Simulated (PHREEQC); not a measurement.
FeCl3 is added in steps, without added water, to 1 kg of water holding 0.00034 mol H2SeO3, 0.0019 mol NH3 and 0.0024 mol NaCl, at 52 °C. The system is closed to oxygen. The system is closed to CO2. Solids allowed: Goethite, Fe2(SeO3)3, Halite. Others were left out.

Base run: PHREEQC, ion-association model, wateq4f.dat. Each further column changes one thing. The table gives Fe in solution (mol/kgw).

```
FeCl3 added (mol)      base  all activity coefficients set to 1  metal-ligand complexes left out  Debye-Hückel limiting law  Davies equation for every ion
-----------------  --------  ----------------------------------  -------------------------------  -------------------------  -----------------------------
0                         0                                   0                                0                          0                              0
0.0005625          5.48e-11                                 [?]                              [?]                   5.51e-11                       5.46e-11
0.001012            1.44e-9                             1.23e-9                          1.42e-9                    1.45e-9                        1.43e-9
0.001575            5.93e-9                             4.86e-9                          5.76e-9                    6.06e-9                        5.91e-9
0.002025            1.25e-8                                 [?]                          1.19e-8                    1.29e-8                        1.25e-8
0.002587            2.58e-8                                 [?]                          2.38e-8                    2.69e-8                        2.59e-8
0.003037            4.14e-8                             3.12e-8                          3.73e-8                        [?]                        4.17e-8
0.0036              6.87e-8                             5.07e-8                          5.99e-8                    7.36e-8                        6.95e-8
```

Fill in the missing entries.


- 0.0005625, all activity coefficients set to 1: 5.00e-11
- 0.0005625, metal-ligand complexes left out: 5.47e-11
- 0.002025, all activity coefficients set to 1: 9.96e-9
- 0.002587, all activity coefficients set to 1: 1.98e-8
- 0.003037, Debye-Hückel limiting law: 4.37e-8

Away from 25 °C the constants follow the database's enthalpies or fits; those with neither stay at their 25 °C values.
